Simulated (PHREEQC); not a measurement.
Predominance of Cd at 25 °C: total Cd 6e-05 mol/kgw, in an inert sodium salt; pH is set by adding NaOH or an inert acid, and the ionic strength runs from 0.0013 to 0.40 mol/kgw over the map. No CO2 enters from the air. The second axis is log10 of total C(4) in mol/kgw; Cd is present as Cd, under 0.21 atm of O2. The run lets Cd(OH)2, Otavite precipitate or redissolve, and no other solid.  Each point names the form that holds most of the Cd.

All values are PHREEQC results (ion-association model, wateq4f.dat), not measurements.

### Question
At log total C(4) = -1.83, how does the predominant form change with pH (grid from 2 to 12, step 0.62)?

### Answer
Cd+2 at pH 2 to 5.12; Otavite (solid) at pH 5.75 to 11.38; Cd(OH)2 (solid) at pH 12.

### Question
At log total C(4) = -6, how does the predominant form change with pH (grid from 2 to 12, step 0.62)?

### Answer
Cd+2 at pH 2 to 8.88; Cd(OH)2 (solid) at pH 9.5 to 12.

Phases and species missing from the database can't appear, and slow reactions may keep a real system off this map.
